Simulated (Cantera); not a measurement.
Cantera run:

```python
import numpy as np
import cantera as ct

gas_names = [...]  # 109 gases of nasa_gas.yaml made of C, Cl, H, Si
cond_names = """
    C(gr) C6H6(L) C7H8(L) C8H18(L),n-octa Si(cr) Si(L) SiC(b)
""".split()


# ... load() reads the species with a 1 bar reference pressure and builds the phases ...
atoms = {
    '(CH3)2SiCl2': {'C': 2, 'H': 6, 'Si': 1, 'CL': 2},
    'H2': {'H': 2},
}
top_T = {'C(gr)': 4500, 'SiC(b)': 3050}  # K; cautious upper limits of use, not melting points


# ... equilibrate(T, P, feed) seeds the gas with the atoms and calls Mixture.equilibrate('TP', solver="vcs", rtol=1e-11, max_steps=5000) ...
results = []
P = 133.322  # Pa
for T in [998, 1098, 1198, 1298, 1398, 1498, 1598, 1698, 1798, 1898, 1998, 2098, 2198]:
    for m in [1.5, 3.4, 7.5, 17, 37, 82, 180, 410, 900]:
        feed = {'(CH3)2SiCl2': 1, 'H2': m}  # mol
        mix = equilibrate(T, P, feed)
        results.append((T, P, feed, dict(zip(mix.species_names, mix.species_moles))))

for T, P, feed, n in results:
    print(f"{T:7g} {feed['H2']:10.4g}  " + (" + ".join(c for c in cond_names if n.get(c, 0) > 1e-12) or "gas only"))
```

Output:

```
    998        1.5  C(gr) + SiC(b)
    998        3.4  C(gr) + SiC(b)
    998        7.5  C(gr) + SiC(b)
    998         17  C(gr) + SiC(b)
    998         37  C(gr) + SiC(b)
    998         82  C(gr) + SiC(b)
    998        180  C(gr) + SiC(b)
    998        410  C(gr) + SiC(b)
    998        900  C(gr) + SiC(b)
   1098        1.5  C(gr) + SiC(b)
   1098        3.4  C(gr) + SiC(b)
   1098        7.5  C(gr) + SiC(b)
   1098         17  C(gr) + SiC(b)
   1098         37  C(gr) + SiC(b)
   1098         82  C(gr) + SiC(b)
   1098        180  C(gr) + SiC(b)
   1098        410  C(gr) + SiC(b)
   1098        900  C(gr) + SiC(b)
   1198        1.5  C(gr) + SiC(b)
   1198        3.4  C(gr) + SiC(b)
   1198        7.5  C(gr) + SiC(b)
   1198         17  C(gr) + SiC(b)
   1198         37  C(gr) + SiC(b)
   1198         82  C(gr) + SiC(b)
   1198        180  C(gr) + SiC(b)
   1198        410  C(gr) + SiC(b)
   1198        900  C(gr) + SiC(b)
   1298        1.5  C(gr) + SiC(b)
   1298        3.4  C(gr) + SiC(b)
   1298        7.5  C(gr) + SiC(b)
   1298         17  C(gr) + SiC(b)
   1298         37  C(gr) + SiC(b)
   1298         82  C(gr) + SiC(b)
   1298        180  C(gr) + SiC(b)
   1298        410  C(gr) + SiC(b)
   1298        900  C(gr) + SiC(b)
   1398        1.5  C(gr) + SiC(b)
   1398        3.4  C(gr) + SiC(b)
   1398        7.5  C(gr) + SiC(b)
   1398         17  C(gr) + SiC(b)
   1398         37  C(gr) + SiC(b)
   1398         82  C(gr) + SiC(b)
   1398        180  C(gr) + SiC(b)
   1398        410  C(gr) + SiC(b)
   1398        900  C(gr) + SiC(b)
   1498        1.5  C(gr) + SiC(b)
   1498        3.4  C(gr) + SiC(b)
   1498        7.5  C(gr) + SiC(b)
   1498         17  C(gr) + SiC(b)
   1498         37  C(gr) + SiC(b)
   1498         82  C(gr) + SiC(b)
   1498        180  C(gr) + SiC(b)
   1498        410  C(gr) + SiC(b)
   1498        900  C(gr) + SiC(b)
   1598        1.5  C(gr) + SiC(b)
   1598        3.4  C(gr) + SiC(b)
   1598        7.5  C(gr) + SiC(b)
   1598         17  C(gr) + SiC(b)
   1598         37  C(gr) + SiC(b)
   1598         82  C(gr) + SiC(b)
   1598        180  C(gr) + SiC(b)
   1598        410  C(gr) + SiC(b)
   1598        900  C(gr) + SiC(b)
   1698        1.5  C(gr) + SiC(b)
   1698        3.4  C(gr) + SiC(b)
   1698        7.5  C(gr) + SiC(b)
   1698         17  C(gr) + SiC(b)
   1698         37  C(gr) + SiC(b)
   1698         82  C(gr) + SiC(b)
   1698        180  C(gr) + SiC(b)
   1698        410  C(gr) + SiC(b)
   1698        900  C(gr) + SiC(b)
   1798        1.5  C(gr) + SiC(b)
   1798        3.4  C(gr) + SiC(b)
   1798        7.5  C(gr) + SiC(b)
   1798         17  C(gr) + SiC(b)
   1798         37  C(gr) + SiC(b)
   1798         82  C(gr) + SiC(b)
   1798        180  C(gr) + SiC(b)
   1798        410  C(gr) + SiC(b)
   1798        900  C(gr) + SiC(b)
   1898        1.5  C(gr) + SiC(b)
   1898        3.4  C(gr) + SiC(b)
   1898        7.5  C(gr) + SiC(b)
   1898         17  C(gr) + SiC(b)
   1898         37  C(gr) + SiC(b)
   1898         82  C(gr) + SiC(b)
   1898        180  C(gr) + SiC(b)
   1898        410  C(gr) + SiC(b)
   1898        900  C(gr) + SiC(b)
   1998        1.5  C(gr) + SiC(b)
   1998        3.4  C(gr) + SiC(b)
   1998        7.5  C(gr) + SiC(b)
   1998         17  C(gr) + SiC(b)
   1998         37  C(gr) + SiC(b)
   1998         82  C(gr) + SiC(b)
   1998        180  C(gr) + SiC(b)
   1998        410  C(gr) + SiC(b)
   1998        900  C(gr)
   2098        1.5  C(gr) + SiC(b)
   2098        3.4  C(gr) + SiC(b)
   2098        7.5  C(gr) + SiC(b)
   2098         17  C(gr) + SiC(b)
   2098         37  C(gr) + SiC(b)
   2098         82  C(gr) + SiC(b)
   2098        180  C(gr)
   2098        410  C(gr)
   2098        900  gas only
   2198        1.5  C(gr) + SiC(b)
   2198        3.4  C(gr) + SiC(b)
   2198        7.5  C(gr) + SiC(b)
   2198         17  C(gr) + SiC(b)
   2198         37  C(gr)
   2198         82  C(gr)
   2198        180  C(gr)
   2198        410  gas only
   2198        900  gas only
```

Cantera equilibrium calculation (NASA polynomials, part measured and part estimated; ideal gas, pure solids and liquids). The feed counts by its element totals alone. The tables' values for SiCl3 are old estimates.
